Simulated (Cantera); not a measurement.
Source: NASA polynomial tables (part measured, part estimated), evaluated in Cantera. Values are per mole of reaction as written; species without (g) are pure solids or liquids, kept so even where they would boil at 1 bar. VO: taken at fixed stoichiometry.

### Question
Between 1375 and 1775 K, where is each reaction favourable under standard conditions?
- V2O5 + 5 NO(g) ⇌ 2 V + 5 NO2(g)
- VO + N2O(g) ⇌ 2 NO(g) + V

### Answer
- V2O5 + 5 NO(g) ⇌ 2 V + 5 NO2(g): ΔG° is 1234 kJ at 1375 K and 1255 kJ at 1775 K; it stays positive (K < 1). ΔH° is 1157 kJ and ΔS° -55 J/K at 1775 K.
- VO + N2O(g) ⇌ 2 NO(g) + V: ΔG° is 279 kJ at 1375 K and 211 kJ at 1775 K; it stays positive (K < 1). ΔH° is 509 kJ and ΔS° 168 J/K at 1775 K.
